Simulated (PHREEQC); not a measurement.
2 g of hydrous ferric oxide (600 m²/g; 0.2 weak and 0.005 strong sites per Fe, Dzombak-Morel constants, diffuse double layer) in 1 kg of water with 0.005 mol/kgw of an inert sodium salt and 7.1 mmol/kgw ZnSO4, 0.37 mmol/kgw Na2SO4 and 5.3 mmol/kgw NaAsO2, at 25 °C; the pH is set by adding NaOH or the inert anion's acid. No oxygen is let in. The system is closed to CO2. Nothing may precipitate in this run.

Equilibrium calculation in PHREEQC: ion-association model, wateq4f.dat.

### Question
Predict S sorbed (%), Zn sorbed (%), As sorbed (%) at pH = 7, 8.12, 8.5, 10.

### Answer
```tsv
pH	S sorbed (%)	Zn sorbed (%)	As sorbed (%)
7	0.4	6.2	77.6
8.12	1.7	13.2	66.0
8.5	2.3	15.8	60.6
10	0.2	22.0	34.2
```

Along this series the solution becomes supersaturated in solids that the run did not let form, among them Zn(OH)2-e, Zn4(OH)6SO4. Species that the database lacks are ignored.
